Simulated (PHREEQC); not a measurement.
Acid mine or pickling water: an equilibrium model

Synthetic water in mg/L, 85 °C, pH 2.37, pe 11.5:

| constituent | mg/L |
|---|---|
| Na | 41.4 |
| K | 51.8 |
| Ca | 124 |
| Mg | 29.3 |
| Cl | 117 |
| S(6) as SO4 | 798 |
| B | 0.34 |
| F | 0.0888 |
| Al | 0.811 |
| Zn | 4.21 |

Valence states are taken as typed.

Equilibrium calculation in PHREEQC: ion-association model, phreeqc.dat.

Q: Give the saturation index SI = log(IAP/K) of Gibbsite (Al(OH)3), Gypsum (CaSO4:2H2O), before anything precipitates. Which could form?

A: Gibbsite -3.98; Gypsum -0.88. All of them are undersaturated. (pH 2.37.)

Constants without temperature data keep their 25 °C values here. Real BF4- forms and hydrolyses slowly; the run takes it at equilibrium. Fluoro complexes past AlF4- and FeF3 are missing from the database.

A positive SI says that a solid can form, not how fast.
